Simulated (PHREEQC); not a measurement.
0.46 g of hydrous ferric oxide (600 m²/g; 0.2 weak and 0.005 strong sites per Fe, Dzombak-Morel constants, diffuse double layer) in 1 kg of water with 0.01 mol/kgw of an inert sodium salt and 1.8e-05 mol CuCl2 and 3.2e-05 mol CaCl2, at 25 °C; the pH is set by adding NaOH or the inert anion's acid. Oxygen alone is held at its pressure in air (log pO2 = -0.68). No CO2 enters from the air. Precipitation was switched off in this run.

Base run: PHREEQC, ion-association model, wateq4f.dat. Each further column changes one thing. The table gives Cu sorbed (%).

```json
[
 {"pH": "3", "base": "0.1", "no electrostatic term (-no_edl)": "0.1", "background salt from 0.01 to 0.001 mol/kgw": "0.1", "oxide from 0.46 to 2.3 g/kgw": "0.4", "0.00019 mol/kgw MgCl2 added": "0.1"},
 {"pH": "3.38", "base": "0.4", "no electrostatic term (-no_edl)": "0.5", "background salt from 0.01 to 0.001 mol/kgw": "0.3", "oxide from 0.46 to 2.3 g/kgw": "1.8", "0.00019 mol/kgw MgCl2 added": "0.4"},
 {"pH": "4.12", "base": "7.2", "no electrostatic term (-no_edl)": "11.9", "background salt from 0.01 to 0.001 mol/kgw": "5.7", "oxide from 0.46 to 2.3 g/kgw": "28.3", "0.00019 mol/kgw MgCl2 added": "7.2"},
 {"pH": "4.5", "base": "24.8", "no electrostatic term (-no_edl)": "40.2", "background salt from 0.01 to 0.001 mol/kgw": "20.3", "oxide from 0.46 to 2.3 g/kgw": "63.9", "0.00019 mol/kgw MgCl2 added": "24.9"},
 {"pH": "5.25", "base": "82.9", "no electrostatic term (-no_edl)": "94.0", "background salt from 0.01 to 0.001 mol/kgw": "79.7", "oxide from 0.46 to 2.3 g/kgw": "97.2", "0.00019 mol/kgw MgCl2 added": "82.9"},
 {"pH": "5.62", "base": "95.2", "no electrostatic term (-no_edl)": "98.8", "background salt from 0.01 to 0.001 mol/kgw": "94.5", "oxide from 0.46 to 2.3 g/kgw": "99.4", "0.00019 mol/kgw MgCl2 added": "95.3"},
 {"pH": "6.38", "base": "99.8", "no electrostatic term (-no_edl)": "100.0", "background salt from 0.01 to 0.001 mol/kgw": "99.8", "oxide from 0.46 to 2.3 g/kgw": "100.0", "0.00019 mol/kgw MgCl2 added": "99.8"},
 {"pH": "6.75", "base": "99.9", "no electrostatic term (-no_edl)": "100.0", "background salt from 0.01 to 0.001 mol/kgw": "99.9", "oxide from 0.46 to 2.3 g/kgw": "100.0", "0.00019 mol/kgw MgCl2 added": "99.9"},
 {"pH": "7.5", "base": "100.0", "no electrostatic term (-no_edl)": "100.0", "background salt from 0.01 to 0.001 mol/kgw": "100.0", "oxide from 0.46 to 2.3 g/kgw": "100.0", "0.00019 mol/kgw MgCl2 added": "100.0"},
 {"pH": "7.88", "base": "100.0", "no electrostatic term (-no_edl)": "100.0", "background salt from 0.01 to 0.001 mol/kgw": "100.0", "oxide from 0.46 to 2.3 g/kgw": "100.0", "0.00019 mol/kgw MgCl2 added": "100.0"},
 {"pH": "8.62", "base": "99.9", "no electrostatic term (-no_edl)": "99.9", "background salt from 0.01 to 0.001 mol/kgw": "99.9", "oxide from 0.46 to 2.3 g/kgw": "100.0", "0.00019 mol/kgw MgCl2 added": "99.9"},
 {"pH": "9", "base": "99.9", "no electrostatic term (-no_edl)": "99.6", "background salt from 0.01 to 0.001 mol/kgw": "99.9", "oxide from 0.46 to 2.3 g/kgw": "100.0", "0.00019 mol/kgw MgCl2 added": "99.8"}
]
```

The database's constant for dissolved Cu(OH)2 is higher than later reviews accept. The oxide is taken as insoluble; below pH 4 it would dissolve.
